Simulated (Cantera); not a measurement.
A closed system holds: 1 mol SiO₂, 3.9 mol C, 0.83 mol N₂, 0.77 mol CH₄, held at 0.0133 bar.

Equilibrium computed with Cantera from the NASA thermochemical tables; the gas is ideal and each condensed phase is pure. Candidate condensed phases: C, C₆H₆, C₇H₈, C₈H₁₈, H₂O, Si, SiC, SiO₂, Si₂N₂O, Si₃N₄; 151 gas species. Rates play no part. All values below are at 1825 K.

Base state: CO 0.454, H₂ 0.350, N₂ 0.189, SiO 0.00271, H 0.00226, HCN 0.00178, C₂H₂ (acetylene) 7.51e-5, HNC 7.14e-5 (mole fractions); condensed: C(graphite) + SiC(s).

**Question.** What changes in the equilibrium state with this change: pressure from 0.0133 bar to 0.000720 bar?

**Answer.** 
```json
[
 {"species": "CO", "before": "0.454", "after": "0.453"},
 {"species": "H₂", "before": "0.350", "after": "0.345"},
 {"species": "N₂", "before": "0.189", "after": "0.188"},
 {"species": "H", "before": "0.00226", "after": "0.00964"},
 {"species": "SiO", "before": "0.00271", "after": "0.00270"},
 {"species": "Si", "before": "9.20e-6", "after": "0.000170"},
 {"species": "C₂H₂ (acetylene)", "before": "7.51e-5", "after": "7.41e-5"},
 {"species": "HCN", "before": "0.00178", "after": "0.00176"},
 {"species": "HNC", "before": "7.14e-5", "after": "7.07e-5"},
 {"species": "C(graphite), mol", "before": "1.69", "after": "1.69"},
 {"species": "SiC(s), mol", "before": "0.988", "after": "0.987"}
]
```
